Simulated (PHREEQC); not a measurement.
A solution holds 0.0021 mol CaSO4, 0.00025 mol Na2SO4 and 0.097 mol NaCl per kg of water, at 68 °C. Closed to the air; pH follows from the charge balance.

Model: Pitzer model, pitzer.dat, run in PHREEQC.

**Question.** Give the saturation index SI = log(IAP/K) of Thenardite (Na2SO4), Glauberite (Na2Ca(SO4)2), Mirabilite (Na2SO4:10H2O), Halite (NaCl), Gypsum (CaSO4:2H2O), before anything precipitates. Which could form?

**Answer.** Thenardite -4.93; Glauberite -5.87; Mirabilite -5.50; Halite -3.88; Gypsum -1.65. All of them are undersaturated.

Constants without temperature data keep their 25 °C values here.

A positive SI says that a solid can form, not how fast.
